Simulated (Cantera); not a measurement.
Predominance diagram of Cr at 925 K against the partial pressures of O2 and N2 (log10, bar). Standard-state values (1 bar) from the NASA 1993 polynomials, evaluated with Cantera. Candidates: Cr(s), CrN(s), Cr2N(s), Cr2O3(s). Only these pure phases compete in this equilibrium. 

Q: Which phase is stable at these pairs, and which metal-bearing vapour leads over it? (-11.7, -10.5); (-23.3, -10.5); (-7, -22); (-35, -19.7); (-23.3, -8.2); (-23.3, -19.7); (-11.7, -3.6)

A: 
```tsv
log p(O2)	log p(N2)	phase	chief vapour	log p (bar)
-11.7	-10.5	Cr2O3(s)	CrO3	-20.9
-23.3	-10.5	Cr2O3(s)	Cr	-22.3
-7	-22	Cr2O3(s)	CrO3	-17.4
-35	-19.7	Cr(s)	Cr	-14.7
-23.3	-8.2	Cr2O3(s)	Cr	-22.3
-23.3	-19.7	Cr2O3(s)	Cr	-22.3
-11.7	-3.6	Cr2O3(s)	CrO3	-20.9
```
